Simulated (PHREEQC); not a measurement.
Part of a PHREEQC output (ion-association model, wateq4f.dat) (species under 1e-09 mol/kgw left out):

```
Initial solution 1.

-----------------------------Solution composition------------------------------

	Elements           Molality       Moles

	C(4)              2.400e-02   2.400e-02
	Cu(2)             4.400e-03   4.400e-03
	K                 4.806e-02   4.806e-02
	N(5)              5.700e-05   5.700e-05
	S(6)              4.400e-03   4.400e-03

----------------------------Description of solution----------------------------

                                       pH  =  10.539      Charge balance
                                       pe  =   4.000
                        Activity of water  =   0.999
                 Ionic strength (mol/kgw)  =   6.692e-02
                       Mass of water (kg)  =   1.000e+00
                 Total alkalinity (eq/kg)  =   4.800e-02
                       Total CO2 (mol/kg)  =   2.400e-02
                       Temperature (°C)  =   4.70
                  Electrical balance (eq)  =  -1.862e-10
 Percent error, 100*(Cat-|An|)/(Cat+|An|)  =  -0.00
                               Iterations  =   9
                                  Total H  = 1.110297e+02
                                  Total O  = 5.560462e+01

----------------------------Distribution of species----------------------------

                                               Log       Log       Log    mole V
   Species          Molality    Activity  Molality  Activity     Gamma  cm³/mol

   OH-             7.803e-05   6.216e-05    -4.108    -4.206    -0.099     (0)
   H2O             5.551e+01   9.986e-01     1.744    -0.001     0.000     18.02
C(4)          2.400e-02
   CO3-2           1.512e-02   6.730e-03    -1.821    -2.172    -0.351     (0)
   HCO3-           8.628e-03   7.048e-03    -2.064    -2.152    -0.088     (0)
   Cu(CO3)2-2      1.237e-04   5.321e-05    -3.908    -4.274    -0.366     (0)
   CuCO3           6.184e-06   6.280e-06    -5.209    -5.202     0.007     (0)
   CO2             6.655e-07   6.758e-07    -6.177    -6.170     0.007     (0)
Cu(2)         4.400e-03
   Cu(OH)2         4.259e-03   4.325e-03    -2.371    -2.364     0.007     (0)
   Cu(CO3)2-2      1.237e-04   5.321e-05    -3.908    -4.274    -0.366     (0)
   Cu(OH)3-        1.111e-05   8.995e-06    -4.954    -5.046    -0.092     (0)
   CuCO3           6.184e-06   6.280e-06    -5.209    -5.202     0.007     (0)
   Cu(OH)4-2       1.440e-07   6.194e-08    -6.842    -7.208    -0.366     (0)
   CuOH+           7.474e-08   5.997e-08    -7.126    -7.222    -0.096     (0)
K             4.806e-02
   K+              4.767e-02   3.806e-02    -1.322    -1.419    -0.098     (0)
   KSO4-           3.897e-04   3.183e-04    -3.409    -3.497    -0.088     (0)
N(5)          5.700e-05
   NO3-            5.700e-05   4.506e-05    -4.244    -4.346    -0.102     (0)
S(6)          4.400e-03
   SO4-2           4.010e-03   1.741e-03    -2.397    -2.759    -0.362     (0)
   KSO4-           3.897e-04   3.183e-04    -3.409    -3.497    -0.088     (0)

------------------------------Saturation indices-------------------------------

  Phase               SI** log IAP   log K(277 K,   1 atm)

  Antlerite         1.82     10.11    8.29  Cu3(OH)4SO4
  Azurite           3.17      8.57    5.40  Cu3(OH)2(CO3)2
  Brochantite       6.09     21.43   15.34  Cu4(OH)6SO4
  Chalcanthite     -9.81    -12.52   -2.72  CuSO4:5H2O
  CO2(g)           -4.98     -6.17   -1.19  CO2
  Cu(OH)2           1.86     11.32    9.46  Cu(OH)2
  Cu2(OH)3NO3      -2.42      7.75   10.17  Cu2(OH)3NO3
  CuCO3            -2.30    -11.93   -9.63  CuCO3
  CuOCuSO4        -14.64     -1.20   13.44  CuO:CuSO4
  CuSO4           -16.50    -12.52    3.98  CuSO4
  H2(g)           -29.08    -32.13   -3.06  H2
  H2O(g)           -2.07     -0.00    2.07  H2O
  Langite           2.52     21.43   18.91  Cu4(OH)6SO4:H2O
  Malachite         3.73      9.94    6.21  Cu2(OH)2CO3
  O2(g)           -32.43    -35.15   -2.71  O2
  Tenorite          2.88     11.32    8.44  CuO

**For a gas, SI = log10(fugacity). Fugacity = pressure * phi / 1 atm.
  For ideal gases, phi = 1.
```

Task: What share of the Cu does its main species hold, and what mean charge does dissolved Cu carry?

Result: Cu(OH)2 holds 97 % of the Cu; over all its species the charge per Cu is -0.06.

This is a speciation only: nothing precipitates in the calculation. Saturation is exceeded, for instance for Malachite, Cu(OH)2; the values hold only as long as no solid forms. Complexes and solids missing from the database can't appear. Away from 25 °C the constants follow the database's enthalpies or fits; those with neither stay at their 25 °C values. The database's constant for dissolved Cu(OH)2 is higher than later reviews accept. Rows of some solids may be left out of the saturation table. The pe isn't typed and stays at its default of 4, so the indices of metals, sulfur and redox gases mean little. Solids whose constants lack an enthalpy keep their 25 °C log K in the table.
